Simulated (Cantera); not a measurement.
## Gas-phase reforming

An isothermal, constant-pressure homogeneous reactor starts with CH4 : CO2 : N2 = 1 : 0.59 : 0.0019 (molar parts), at 1673 K and 20300 Torr.

Cantera simulation using GRI-Mech 3.0 (53 species, 325 reactions); the numbers are that mechanism's predictions, not measurements. GRI-Mech 3.0 stops at C3 and has no aromatics, soot or wall deposition, so with more carbon than oxygen in the feed, carbon stays in small species such as C2H2 where larger ones or solid carbon would form. The pressure lies above the range GRI-Mech 3.0 was tuned for (to about 10 atm).

```
t (s)     x CH4     x CO2      x H    x H2    x HCO
--------  -----  --------  -------  ------  -------
0.000200  0.585     0.364  1.52e-6  0.0305  1.74e-9
0.000469  0.528     0.350  3.09e-6  0.0768  1.73e-9
0.00110   0.436     0.318  5.36e-6   0.150  3.06e-9
0.00257   0.322     0.258  7.84e-6   0.219  1.02e-8
0.00602   0.220     0.164  9.72e-6   0.240  2.93e-8
0.0141    0.164    0.0788  1.04e-5   0.231  5.08e-8
0.0331    0.157    0.0542  1.09e-5   0.244  6.35e-8
0.0775    0.161    0.0438  1.16e-5   0.274  7.74e-8
0.181     0.161    0.0306  1.24e-5   0.315  9.56e-8
0.425     0.152    0.0178  1.33e-5   0.362  1.14e-7
0.996     0.137   0.00822  1.40e-5   0.405  1.30e-7
2.33      0.124   0.00255  1.46e-5   0.436  1.40e-7
5.47      0.118  0.000343  1.48e-5   0.450  1.44e-7
12.8      0.117   4.62e-5  1.48e-5   0.452  1.44e-7
30.0      0.117   4.32e-5  1.48e-5   0.452  1.44e-7
```
x: mole fraction; the columns are a selection and need not sum to one.

Equilibrium at this temperature and pressure: CH4 0.116, CO2 4.49e-5, H 1.48e-5, H2 0.452, HCO 1.44e-7 (gas phase only).
